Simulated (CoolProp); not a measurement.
R1234yf at 372.7 K and 9.41 MPa flows at 0.71 m/s in a round tube of 12.7 mm bore and 1.5 µm roughness, fully developed (64/Re and Nu = 3.66 if laminar; Colebrook and Gnielinski if turbulent). Each further row changes one setting.

The numbers come from the reference Helmholtz-energy equation of state, Lemmon 2022 in CoolProp.

```json
[
 {"case": "as stated", "Reynolds number": "95800", "Darcy friction factor": "0.0188", "pressure drop (Pa/m)": "___", "heat-transfer coefficient (W/(m² K))": "1520", "mass flow (kg/h)": "286"},
 {"case": "velocity 1.42 m/s", "Reynolds number": "192000", "Darcy friction factor": "0.0167", "pressure drop (Pa/m)": "1170", "heat-transfer coefficient (W/(m² K))": "___", "mass flow (kg/h)": "572"},
 {"case": "diameter 25.4 mm", "Reynolds number": "192000", "Darcy friction factor": "___", "pressure drop (Pa/m)": "___", "heat-transfer coefficient (W/(m² K))": "1350", "mass flow (kg/h)": "1140"}
]
```

Problem. Fill in the missing entries.

Solution. 
- as stated, pressure drop (Pa/m): 329
- velocity 1.42 m/s, heat-transfer coefficient (W/(m² K)): 2760
- diameter 25.4 mm, Darcy friction factor: 0.0162
- diameter 25.4 mm, pressure drop (Pa/m): 142

Viscosity comes from a separate model (Bell 2016), an estimate that may be off by 10 % or more. Thermal conductivity comes from a separate model (Perkins 2011).
